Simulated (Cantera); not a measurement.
Charge: 1 mol SiC, 0.043 mol CO2, 600 mol N2, equilibrated at 0.990 bar.

Cantera equilibrium calculation (NASA polynomials, part measured and part estimated; ideal gas, pure solids and liquids). Candidate condensed phases: C, Si, SiC, SiO2, Si2N2O, Si3N4; 34 gas species. Mutual solubility and eutectic melting of coexisting phases are not modelled. Kinetics and transport are ignored.

Problem. Which condensed phases are stable at each of these points (T (K)): 1623, 1698, 1773, 1848, 1923, 1998, 2073, 2148, 2223?

Solution. 
| T (K) | condensed phases | Si condensed (%) |
|---|---|---|
| 1623 | C(graphite) + Si3N4(s) | 100.0 |
| 1698 | C(graphite) + Si3N4(s) | 100.0 |
| 1773 | SiC(s) + Si3N4(s) | 99.9 |
| 1848 | SiC(s) + Si3N4(s) | 99.7 |
| 1923 | SiC(s) + Si3N4(s) | 99.0 |
| 1998 | SiC(s) | 97.3 |
| 2073 | SiC(s) | 96.7 |
| 2148 | SiC(s) | 95.7 |
| 2223 | SiC(s) | 93.9 |

From 1623 K to 1698 K the condensed part is C(graphite) + Si3N4(s). From 1773 K to 1923 K the condensed part is SiC(s) + Si3N4(s). From 1998 K to 2223 K the condensed part is SiC(s).
